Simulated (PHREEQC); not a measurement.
PHREEQC input (ion-association model, phreeqc.dat):

```
SOLUTION 1
  temp 16
  units mmol/kgw
  pH 7 charge
  F 3.16
  N(-3) 1.86
END
```

Output (species under 1e-10 mol/kgw left out):

```
Initial solution 1.

-----------------------------Solution composition------------------------------

	Elements           Molality       Moles

	F                 3.160e-03   3.160e-03
	N(-3)             1.860e-03   1.860e-03

----------------------------Description of solution----------------------------

                                       pH  =   3.461      Charge balance
                                       pe  =   4.000
    Specific Conductance (µS/cm,  16°C)  = 299
                        Density (g/cm³)  =   0.99900
                               Volume (L)  =   1.00110
                        Activity of water  =   1.000
                 Ionic strength (mol/kgw)  =   2.223e-03
                       Mass of water (kg)  =   1.000e+00
                 Total alkalinity (eq/kg)  =  -1.300e-03
                       Temperature (°C)  =  16.00
                  Electrical balance (eq)  =   4.860e-13
 Percent error, 100*(Cat-|An|)/(Cat+|An|)  =   0.00
                               Iterations  =   7
                                  Total H  = 1.110212e+02
                                  Total O  = 5.550622e+01

----------------------------Distribution of species----------------------------

                                               Log       Log       Log    mole V
   Species          Molality    Activity  Molality  Activity     Gamma  cm³/mol

   H+              3.627e-04   3.457e-04    -3.440    -3.461    -0.021      0.00
   H2O             5.551e+01   9.999e-01     1.744    -0.000     0.000     18.04
F             3.160e-03
   F-              2.215e-03   2.104e-03    -2.655    -2.677    -0.022     -1.46
   HF              9.300e-04   9.305e-04    -3.032    -3.031     0.000     12.03
   HF2-            7.297e-06   6.932e-06    -5.137    -5.159    -0.022     21.57
N(-3)         1.860e-03
   NH4+            1.860e-03   1.765e-03    -2.730    -2.753    -0.023     17.63
   NH3             1.508e-09   1.509e-09    -8.821    -8.821     0.000     23.95

------------------------------Saturation indices-------------------------------

  Phase               SI** log IAP   log K(289 K,   1 atm)

  H2(g)           -14.96    -18.03   -3.08  H2
  H2O(g)           -1.74     -0.00    1.74  H2O
  NH3(g)          -10.81     -8.82    1.99  NH3
  O2(g)           -56.49    -59.31   -2.82  O2

**For a gas, SI = log10(fugacity). Fugacity = pressure * phi / 1 atm.
  For ideal gases, phi = 1.
```

Precipitation was switched off in this run. Complexes and solids missing from the database can't appear. Rows of some solids may be left out of the saturation table. The pe isn't typed and stays at its default of 4, so the indices of metals, sulfur and redox gases mean little. Solids whose constants lack an enthalpy keep their 25 °C log K in the table.
